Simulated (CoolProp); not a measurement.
A single-stage vapour-compression cycle with CHF3 (R23): evaporating at 266.15 K (dew point), condensing at 290.15 K (bubble point), superheat 5 K, subcooling 2 K, compressor efficiency 0.9, no pressure losses. Each further row changes one setting.

Computed with CoolProp (reference Helmholtz-energy equation of state, Penoncello 2003).

| case | cooling COP | pressure ratio | discharge temperature (K) | refrigerating effect (kJ/kg) | volumetric capacity (kJ/m³) |
|---|---|---|---|---|---|
| as stated | 6.96 | 1.88 | 309.9 | 118 | 10400 |
| evaporating temperature 271.15 K | 9.15 | 1.64 | 306.6 | 117 | 12100 |
| condensing temperature 285.15 K | 9.50 | 1.66 | 301.9 | 128 | 11300 |
| subcooling 7 K | 7.65 | 1.88 | 309.9 | 129 | 11400 |
| superheat 15 K | 6.93 | 1.88 | 320.6 | 130 | 10300 |
| compressor efficiency 0.8 | 6.19 | 1.88 | 311.5 | 118 | 10400 |
